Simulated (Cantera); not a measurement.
A perfectly stirred reactor is fed with C₂H₄ : O₂ : N₂ = 1 : 6.25 : 23.5 (molar parts), at 1000000 Pa; it is adiabatic with a 425 K inlet, and is followed from long to short residence time, starting on the burning branch (τ in s: 0.073, 0.031, 0.014, 0.0059, 0.0025, 0.0011, 0.00047, 0.0002, 8.8e-05).

Cantera simulation using GRI-Mech 3.0 (53 species, 325 reactions); the numbers are that mechanism's predictions, not measurements. GRI-Mech 3.0 was tuned for natural gas; its chemistry of ethylene as a main component is partial and can be far from experiment.

Question: What does this change do: pressure from 1000000 Pa to 230000 Pa?

Answer: 
```tsv
quantity	before	after
blow-out, bracketed by the residence times tried	burning at 0.470 ms, out at 0.200 ms	burning at 0.200 ms, out at 88.0 µs
x(C₂H₄) at τ = 73.0 ms	5.71e-6	7.69e-6
x(O₂) at τ = 73.0 ms	0.106	0.106
x(OH) at τ = 73.0 ms	0.000197	0.000516
x(C₂H₆) at τ = 73.0 ms	8.31e-12	1.69e-11
x(C₂H) at τ = 73.0 ms	2.45e-10	6.11e-10
x(C₂H₄) at τ = 2.50 ms	5.51e-5	5.34e-5
x(O₂) at τ = 2.50 ms	0.107	0.107
x(OH) at τ = 2.50 ms	0.000461	0.00133
x(C₂H₆) at τ = 2.50 ms	1.71e-9	9.55e-10
x(C₂H) at τ = 2.50 ms	2.11e-9	3.48e-9
```
